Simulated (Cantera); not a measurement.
Input: 1 mol Ti(NMe2)4, 36 mol N2, at 8900 Pa.

Method: chemical equilibrium by Gibbs-energy minimisation in Cantera with the NASA 1993 tables (ideal gas, pure condensed phases). Candidate condensed phases: C, C6H6, C7H8, C8H18, Ti, TiC, TiN; 93 gas species. The feed counts by its element totals alone. TiC: taken at fixed stoichiometry. Equilibrium is a limit: real reactors are often held back by kinetics, nucleation or transport. All values below are at 2050 K.

Base state: N2 0.755, H2 0.233, HCN 0.00750, H 0.00367, HNC 0.000466, C2H2 (acetylene) 0.000248 (mole fractions); condensed: C(graphite) + TiC(s).

Question: What changes in the equilibrium state with this change: pressure from 8900 Pa to 240 Pa?

Answer: 
```csv
species,before,after
N2,0.755,0.748
H2,0.233,0.222
H,0.00367,0.0218
CN,3.11e-6,1.88e-5
C2H2 (acetylene),0.000248,0.000236
HNC,0.000466,0.000452
HCN,0.00750,0.00729
"C(graphite), mol",6.58,6.58
"TiC(s), mol",1.000,1.000
```
